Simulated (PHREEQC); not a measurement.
Part of a PHREEQC output (ion-association model, wateq4f.dat) (species under 1e-09 mol/kgw left out):

```
Initial solution 1.

-----------------------------Solution composition------------------------------

	Elements           Molality       Moles

	C(4)              1.400e-04   1.400e-04
	K                 4.350e-01   4.350e-01
	N(-3)             1.650e-03   1.650e-03
	P                 1.450e-01   1.450e-01

----------------------------Description of solution----------------------------

                                       pH  =  12.523      Charge balance
                                       pe  =   4.000
                        Activity of water  =   0.990
                 Ionic strength (mol/kgw)  =   8.332e-01
                       Mass of water (kg)  =   1.000e+00
                 Total alkalinity (eq/kg)  =   2.916e-01
                       Total CO2 (mol/kg)  =   1.400e-04
                       Temperature (°C)  =  10.00
                  Electrical balance (eq)  =   3.553e-14
 Percent error, 100*(Cat-|An|)/(Cat+|An|)  =   0.00
                               Iterations  =  11
                                  Total H  = 1.110499e+02
                                  Total O  = 5.610276e+01

----------------------------Distribution of species----------------------------

                                               Log       Log       Log    mole V
   Species          Molality    Activity  Molality  Activity     Gamma  cm³/mol

   OH-             1.612e-02   9.657e-03    -1.793    -2.015    -0.223     (0)
   H2O             5.551e+01   9.899e-01     1.744    -0.004     0.000     18.02
C(4)          1.400e-04
   CO3-2           1.396e-04   2.804e-05    -3.855    -4.552    -0.697     (0)
   HCO3-           3.863e-07   2.586e-07    -6.413    -6.587    -0.174     (0)
K             4.350e-01
   K+              4.329e-01   2.669e-01    -0.364    -0.574    -0.210     (0)
   KHPO4-          2.072e-03   1.387e-03    -2.684    -2.858    -0.174     (0)
N(-3)         1.650e-03
   NH3             1.647e-03   1.647e-03    -2.783    -2.783     0.000     (0)
   NH4+            3.438e-06   2.650e-06    -5.464    -5.577    -0.113     (0)
P             1.450e-01
   PO4-3           1.286e-01   2.922e-03    -0.891    -2.534    -1.644     (0)
   HPO4-2          1.433e-02   2.665e-03    -1.844    -2.574    -0.730     (0)
   KHPO4-          2.072e-03   1.387e-03    -2.684    -2.858    -0.174     (0)
   H2PO4-          2.100e-08   1.406e-08    -7.678    -7.852    -0.174     (0)

------------------------------Saturation indices-------------------------------

  Phase               SI** log IAP   log K(283 K,   1 atm)

  CO2(g)          -11.37    -12.64   -1.27  CO2
  H2(g)           -33.05    -36.13   -3.08  H2
  H2O(g)           -1.92     -0.00    1.92  H2O
  NH3(g)           -4.87     -2.78    2.09  NH3
  O2(g)           -22.46    -25.23   -2.77  O2

**For a gas, SI = log10(fugacity). Fugacity = pressure * phi / 1 atm.
  For ideal gases, phi = 1.
```

Question: What share of the P does its main species hold, and what mean charge does dissolved P carry?

Answer: PO4-3 holds 89 % of the P; over all its species the charge per P is -2.87.

Precipitation was switched off in this run. Caution: at this ionic strength the ion-association model is outside its range; a Pitzer model would be the better tool where its parameters exist. Complexes and solids missing from the database can't appear. H3PO4, which wateq4f.dat lacks, is added to it with the constant of phreeqc.dat. At this temperature some constants are extrapolated from 25 °C, and those without enthalpy data are left unchanged. Rows of some solids may be left out of the saturation table. The pe isn't typed and stays at its default of 4, so the indices of metals, sulfur and redox gases mean little. Solids whose constants lack an enthalpy keep their 25 °C log K in the table.
